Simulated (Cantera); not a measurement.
An adiabatic, constant-volume homogeneous reactor starts with C2H4 : O2 : N2 : H2 = 1 : 1.58 : 5.94 : 0.074 (molar parts), equivalence ratio 1.9, at 1450 K and 1.78 atm.

Model: GRI-Mech 3.0 (53 species, 325 reactions), integrated in Cantera. GRI-Mech 3.0 was tuned for natural gas; its chemistry of ethylene as a main component is partial and can be far from experiment. Above 3000 K some thermodynamic fits are extrapolated.

### Question
Predict: time of steepest temperature rise; temperature at 1.00 s; equilibrium temperature; x(O2) at 1.00 s; x(HCO) at 1.00 s; x(NO) at 1.00 s; x(H2O) at 1.00 s; x(O) at 1.00 s.

### Answer
```json
{
 "time_of_steepest_temperature_rise": "18.7 µs",
 "temperature at 1.00 s": "3052 K",
 "equilibrium_temperature": "3052 K",
 "x(O2) at 1.00 s": "0.000414 (gas-phase equilibrium 0.000414)",
 "x(HCO) at 1.00 s": "1.62e-6 (gas-phase equilibrium 1.62e-6)",
 "x(NO) at 1.00 s": "0.00194 (gas-phase equilibrium 0.00194)",
 "x(H2O) at 1.00 s": "0.0826 (gas-phase equilibrium 0.0826)",
 "x(O) at 1.00 s": "0.00130 (gas-phase equilibrium 0.00130)"
}
```
